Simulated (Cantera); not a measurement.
Cantera run, input and output.

```python
import numpy as np
import cantera as ct

gas = ct.Solution("gri30.yaml")
gas.TPX = 975, 68000, {'CH2O': 0.012, 'O2': 0.0087, 'N2': 1}
reactor = ct.IdealGasConstPressureReactor(gas, energy="off", clone=False)
net = ct.ReactorNet([reactor])
net.rtol, net.atol = 1e-08, 1e-18
show = ['CH2O', 'O2', 'H2O2', 'NO', 'N2O']
times = np.geomspace(0.0003, 3, 11)

steps = ct.SolutionArray(gas, extra=["t"])
rows = []
print(f"{'t/s':>10s}{'T/K':>9s}{'P/Pa':>11s}" + "".join(f"{s:>11s}" for s in show))
for t in times:
    while net.time < t:
        t_next = net.step()
        steps.append(gas.state, t=t_next)
    rows.append([np.interp(t, steps.t, y) for y in (steps.T, steps.P, *steps(*show).X.T)])
    print(f"{t:10.3e}{rows[-1][0]:9.1f}{rows[-1][1]:11.4g}" + "".join(f"{x:11.3e}" for x in rows[-1][2:]))
rate = np.gradient(steps.T, steps.t)
print("integrator steps:", len(steps.t))
if steps.T.max() > steps.T[0] + 200:
    print(f"time of steepest temperature rise: {steps.t[rate.argmax()]:.4e} s")
gas.TPX = 975, 68000, {'CH2O': 0.012, 'O2': 0.0087, 'N2': 1}
gas.equilibrate("TP")
print(f"equilibrium (TP): T = {gas.T:.1f} K  " + "  ".join(f"{s} {gas[s].X[0]:.3e}" for s in show))
```

It prints:

```
       t/s      T/K       P/Pa       CH2O         O2       H2O2         NO        N2O
 3.000e-04    975.0    6.8e+04  1.176e-02  8.523e-03  8.706e-09  4.230e-24  7.364e-16
 7.536e-04    975.0    6.8e+04  1.176e-02  8.523e-03  5.499e-08  1.855e-23  4.668e-15
 1.893e-03    975.0    6.8e+04  1.176e-02  8.523e-03  3.499e-07  1.230e-22  3.013e-14
 4.755e-03    975.0    6.8e+04  1.175e-02  8.520e-03  2.431e-06  1.775e-21  2.163e-13
 1.194e-02    975.0    6.8e+04  1.171e-02  8.485e-03  2.758e-05  1.151e-19  2.541e-12
 3.000e-02    975.0    6.8e+04  1.064e-02  7.823e-03  4.787e-04  9.901e-18  4.444e-11
 7.536e-02    975.0    6.8e+04  8.316e-04  3.767e-03  1.146e-03  3.083e-14  3.362e-10
 1.893e-01    975.0    6.8e+04  2.625e-10  6.161e-06  1.433e-10  7.584e-08  9.872e-09
 4.755e-01    975.0    6.8e+04  5.326e-11  2.469e-07  1.530e-11  7.539e-08  3.753e-09
 1.194e+00    975.0    6.8e+04  1.882e-11  3.021e-08  2.893e-12  7.380e-08  2.051e-09
 3.000e+00    975.0    6.8e+04  8.775e-12  4.896e-09  5.208e-13  6.950e-08  1.382e-09
integrator steps: 2469
equilibrium (TP): T = 975.0 K  CH2O 3.827e-12  O2 1.100e-20  H2O2 1.395e-21  NO 6.048e-15  N2O 4.683e-19
```

Cantera simulation using GRI-Mech 3.0 (53 species, 325 reactions); the numbers are that mechanism's predictions, not measurements. Below about 1000 K GRI-Mech 3.0 lacks low-temperature oxidation paths.
